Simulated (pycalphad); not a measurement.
All values are pycalphad results on the COST 507 light-alloy database (1999) (1 atm), not direct measurements. The data set is of 1999 and partly superseded. Phase fractions are per mole of atoms.

### Question
Give the equilibrium state of Al-0.99Si-1.13C (at.%) at 1027 °C.

### Answer
```
T = 1300.00 K, P = 101325 Pa, N = 1 mol of atoms
G = -66499 J/mol, H = 39426 J/mol, S = 81.48 J/(mol K)  (SER reference)
chemical potentials (J/mol): Al -66178, Si -96002, C -68443
phase             fraction      x(Al)      x(Si)       x(C)
LIQUID              0.9736     0.9898     0.0102   5.51e-06
AL4C3               0.0264     0.5711   0.000355     0.4286
```

### Question
Give the equilibrium state of Al-0.99Si-1.13C (at.%) at 427 °C.

### Answer
FCC_A1, fraction 0.971, with 0.35 Si, <0.01 C at.%; AL4SIC4, fraction 0.025, with 11.1 Si, 44.4 C at.%; DIAMOND_A4, fraction 0.004, with >99.99 Si, <0.01 C at.%.

Database names, with the compositions (at.%) that they take in these runs: AL4C3: Al 57 C 43; AL4SIC4: Al 44 C 44 Si 11. FCC_A1 is fcc; DIAMOND_A4 is diamond (Si).
